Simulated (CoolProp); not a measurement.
Values from CoolProp's reference Helmholtz-energy equation of state, Akasaka 2012.

Q: For CF3OCH3 (HFE-143m), give the phase and the cv (kJ/(kg K)), Joule-Thomson coefficient (K/MPa) at 318.1 K and 0.101 MPa; 358.9 K and 0.101 MPa; 409.8 K and 0.101 MPa.

A: 
- 318.1 K and 0.101 MPa: gas; cv 0.875, Joule-Thomson coefficient 19.3
- 358.9 K and 0.101 MPa: gas; cv 0.942, Joule-Thomson coefficient 12.9
- 409.8 K and 0.101 MPa: gas; cv 1.02, Joule-Thomson coefficient 8.57
